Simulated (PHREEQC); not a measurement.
Part of a PHREEQC output (ion-association model, phreeqc.dat) (species under 1e-09 mol/kgw left out):

```
Initial solution 1.

-----------------------------Solution composition------------------------------

	Elements           Molality       Moles

	F                 8.200e-03   8.200e-03
	Fe(2)             1.800e-03   1.800e-03
	K                 3.600e-02   3.600e-02
	P                 1.800e-02   1.800e-02
	S(6)              1.800e-03   1.800e-03

----------------------------Description of solution----------------------------

                                       pH  =   7.011      Charge balance
                                       pe  =   4.000
    Specific Conductance (µS/cm,  15°C)  = 2957
                        Density (g/cm³)  =   1.00200
                               Volume (L)  =   1.00156
                        Activity of water  =   0.999
                 Ionic strength (mol/kgw)  =   4.628e-02
                       Mass of water (kg)  =   1.000e+00
                 Total alkalinity (eq/kg)  =   9.800e-03
                       Temperature (°C)  =  15.00
                  Electrical balance (eq)  =   2.689e-17
 Percent error, 100*(Cat-|An|)/(Cat+|An|)  =   0.00
                               Iterations  =  10
                                  Total H  = 1.110386e+02
                                  Total O  = 5.558542e+01

----------------------------Distribution of species----------------------------

                                               Log       Log       Log    mole V
   Species          Molality    Activity  Molality  Activity     Gamma  cm³/mol

   H+              1.135e-07   9.752e-08    -6.945    -7.011    -0.066      0.00
   OH-             5.673e-08   4.647e-08    -7.246    -7.333    -0.087     -4.42
   H2O             5.551e+01   9.989e-01     1.744    -0.000     0.000     18.03
F             8.200e-03
   F-              8.192e-03   6.711e-03    -2.087    -2.173    -0.087     -1.35
   FeF+            6.718e-06   5.564e-06    -5.173    -5.255    -0.082     (0)
   HF              8.142e-07   8.230e-07    -6.089    -6.085     0.005     11.97
   HF2-            2.338e-08   1.936e-08    -7.631    -7.713    -0.082     21.65
Fe(2)         1.800e-03
   FeHPO4          1.290e-03   1.304e-03    -2.889    -2.885     0.005     (0)
   FeH2PO4+        3.271e-04   2.732e-04    -3.485    -3.564    -0.078     (0)
   Fe+2            1.668e-04   8.290e-05    -3.778    -4.081    -0.304    -22.41
   FeSO4           9.397e-06   9.497e-06    -5.027    -5.022     0.005     31.17
   FeF+            6.718e-06   5.564e-06    -5.173    -5.255    -0.082     (0)
   FeOH+           1.490e-07   1.239e-07    -6.827    -6.907    -0.080     (0)
K             3.600e-02
   K+              3.557e-02   2.919e-02    -1.449    -1.535    -0.086      8.78
   KHPO4-          2.692e-04   2.248e-04    -3.570    -3.648    -0.078     39.12
   KSO4-           1.596e-04   1.333e-04    -3.797    -3.875    -0.078     33.93
P             1.800e-02
   HPO4-2          8.242e-03   3.950e-03    -2.084    -2.403    -0.319      7.59
   H2PO4-          7.872e-03   6.575e-03    -2.104    -2.182    -0.078     33.62
   FeHPO4          1.290e-03   1.304e-03    -2.889    -2.885     0.005     (0)
   FeH2PO4+        3.271e-04   2.732e-04    -3.485    -3.564    -0.078     (0)
   KHPO4-          2.692e-04   2.248e-04    -3.570    -3.648    -0.078     39.12
   PO4-3           8.508e-08   1.485e-08    -7.070    -7.828    -0.758    -21.04
   H3PO4           8.255e-08   8.344e-08    -7.083    -7.079     0.005     46.78
S(6)          1.800e-03
   SO4-2           1.631e-03   7.784e-04    -2.788    -3.109    -0.321     13.52
   KSO4-           1.596e-04   1.333e-04    -3.797    -3.875    -0.078     33.93
   FeSO4           9.397e-06   9.497e-06    -5.027    -5.022     0.005     31.17
   HSO4-           7.231e-09   5.989e-09    -8.141    -8.223    -0.082     39.61

------------------------------Saturation indices-------------------------------

  Phase               SI** log IAP   log K(288 K,   1 atm)

  H2(g)           -22.05    -25.13   -3.07  H2
  H2O(g)           -1.77     -0.00    1.77  H2O
  Melanterite      -4.86     -7.19   -2.34  FeSO4:7H2O
  O2(g)           -42.65    -45.47   -2.81  O2
  Vivianite         8.10    -27.90  -36.00  Fe3(PO4)2:8H2O

**For a gas, SI = log10(fugacity). Fugacity = pressure * phi / 1 atm.
  For ideal gases, phi = 1.
```

Problem. What share of the P does its main species hold, and what mean charge does dissolved P carry?

Solution. HPO4-2 holds 46 % of the P; over all its species the charge per P is -1.35.

Precipitation was switched off in this run. Species that the database lacks are ignored. Fluoro complexes past AlF4- and FeF3 are missing from the database. Rows of some solids may be left out of the saturation table. The pe isn't typed and stays at its default of 4, so the indices of metals, sulfur and redox gases mean little. Solids whose constants lack an enthalpy keep their 25 °C log K in the table.
